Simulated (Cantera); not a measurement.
A perfectly stirred reactor is fed with C2H6 : O2 : N2 = 1 : 2.92 : 11 (molar parts), equivalence ratio 1.2, at 25000 Pa; it is adiabatic with a 525 K inlet, and is followed from long to short residence time, starting on the burning branch (τ in s: 0.064, 0.019, 0.0058, 0.0017, 0.00053, 0.00016, 4.8e-05, 1.4e-05, 4.3e-06).

Computed with Cantera and GRI-Mech 3.0 (53 species, 325 reactions).

Problem. Predict: blow-out, bracketed by the residence times tried; x(C2H6) at τ = 64.0 ms; x(O2) at τ = 64.0 ms; x(CO) at τ = 64.0 ms; x(NO) at τ = 64.0 ms; x(C2H4) at τ = 64.0 ms; x(C2H6) at τ = 0.530 ms; x(O2) at τ = 0.530 ms; x(CO) at τ = 0.530 ms; x(NO) at τ = 0.530 ms; x(C2H4) at τ = 0.530 ms.

Solution. 
- blow-out, bracketed by the residence times tried: burning at 0.530 ms, out at 0.160 ms
- x(C2H6) at τ = 64.0 ms: 7.46e-7
- x(O2) at τ = 64.0 ms: 0.00325
- x(CO) at τ = 64.0 ms: 0.0559
- x(NO) at τ = 64.0 ms: 0.000714
- x(C2H4) at τ = 64.0 ms: 7.93e-7
- x(C2H6) at τ = 0.530 ms: 8.44e-5
- x(O2) at τ = 0.530 ms: 0.0129
- x(CO) at τ = 0.530 ms: 0.0653
- x(NO) at τ = 0.530 ms: 0.000134
- x(C2H4) at τ = 0.530 ms: 4.51e-5
